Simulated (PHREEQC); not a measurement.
A made-up water analysis in mmol/kgw, 35 °C, pH 6.31, pe -0.1:

```csv
constituent,mmol/kgw
Na,1.03
K,0.255
Ca,0.2
Mg,0.083
Cl,1.68
S(6),0.029
Alkalinity (meq/kgw),0.165
Ba,0.000596
Sr,0.0516
```

Cl is adjusted to close the charge balance.
Valence states are taken as typed.

Model: ion-association model, wateq4f.dat, run in PHREEQC.

Each row changes one thing in this solution. No solid was allowed to form.

```json
[
 {"case": "as made", "HCO3- (mol/kgw)": "0.000165", "CO2 (mol/kgw)": "0.000156", "SO4-2 (mol/kgw)": "2.74e-5", "CaSO4 (mol/kgw)": "7.77e-7", "MgSO4 (mol/kgw)": "4.44e-7", "CaHCO3+ (mol/kgw)": "3.82e-7", "SI of Barite (BaSO4)": "-1.15", "SI of Celestite (SrSO4)": "-2.37"},
 {"case": "pH from 6.31 to 6.01 at the same alkalinity", "HCO3- (mol/kgw)": "0.000165", "CO2 (mol/kgw)": "0.000313", "SO4-2 (mol/kgw)": "2.74e-5", "CaSO4 (mol/kgw)": "7.77e-7", "MgSO4 (mol/kgw)": "4.44e-7", "CaHCO3+ (mol/kgw)": "3.83e-7", "SI of Barite (BaSO4)": "-1.15", "SI of Celestite (SrSO4)": "-2.37"},
 {"case": "all concentrations times 2 at the same typed pH", "HCO3- (mol/kgw)": "0.000328", "CO2 (mol/kgw)": "0.000304", "SO4-2 (mol/kgw)": "5.27e-5", "CaSO4 (mol/kgw)": "2.54e-6", "MgSO4 (mol/kgw)": "1.46e-6", "CaHCO3+ (mol/kgw)": "(withheld)", "SI of Barite (BaSO4)": "-0.63", "SI of Celestite (SrSO4)": "-1.86"},
 {"case": "Ca from 0.2 to 0.4 mmol/kgw", "HCO3- (mol/kgw)": "0.000164", "CO2 (mol/kgw)": "0.000155", "SO4-2 (mol/kgw)": "2.68e-5", "CaSO4 (mol/kgw)": "1.45e-6", "MgSO4 (mol/kgw)": "4.15e-7", "CaHCO3+ (mol/kgw)": "7.45e-7", "SI of Barite (BaSO4)": "-1.18", "SI of Celestite (SrSO4)": "-2.40"},
 {"case": "temperature from 35 to 75 °C at the same typed pH", "HCO3- (mol/kgw)": "0.000164", "CO2 (mol/kgw)": "0.000159", "SO4-2 (mol/kgw)": "2.65e-5", "CaSO4 (mol/kgw)": "(withheld)", "MgSO4 (mol/kgw)": "9.68e-7", "CaHCO3+ (mol/kgw)": "4.71e-7", "SI of Barite (BaSO4)": "(withheld)", "SI of Celestite (SrSO4)": "-2.17"}
]
```

Question: Fill in the missing entries.

Answer: 
- all concentrations times 2 at the same typed pH, CaHCO3+ (mol/kgw): 1.40e-6
- temperature from 35 to 75 °C at the same typed pH, CaSO4 (mol/kgw): 9.88e-7
- temperature from 35 to 75 °C at the same typed pH, SI of Barite (BaSO4): -1.47

At this temperature some constants are extrapolated from 25 °C, and those without enthalpy data are left unchanged.
